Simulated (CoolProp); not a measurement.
The fluid at 327.14 K and 14.4 MPa flows at 12 m/s in a round tube of 25 mm bore and 45 µm roughness, fully developed (64/Re and Nu = 3.66 if laminar; Colebrook and Gnielinski if turbulent). The same conditions are run with several fluids, on thermodynamics alone (safety and materials aside).

Values from CoolProp's reference Helmholtz-energy equation of state of each fluid (R134a: Tillner-Roth 1994; n-heptane: Span 2003; C3F8 (R218): Lemmon 2006; n-dodecane: Lemmon 2004; ammonia: Gao 2020).

Rank R134a, n-heptane, C3F8 (R218), n-dodecane, ammonia by Reynolds number, highest first.

C3F8 (R218) (2170000), R134a (1980000), ammonia (1570000), n-heptane (589000), n-dodecane (215000)

| fluid | Darcy friction factor | pressure drop (Pa/m) | heat-transfer coefficient (W/(m² K)) | mass flow (kg/h) |
|---|---|---|---|---|
| R134a | 0.0229 | 77900 | 32000 | 25100 |
| n-heptane | 0.0231 | 44600 | 19900 | 14200 |
| C3F8 (R218) | 0.0229 | 89200 | 24700 | 28700 |
| n-dodecane | 0.0237 | 50200 | 12000 | 15600 |
| ammonia | 0.0229 | 37700 | 86900 | 12100 |

Transport values come from each fluid's own correlations; those of R134a, C3F8 (R218) are estimates that may be off by 10 % or more.
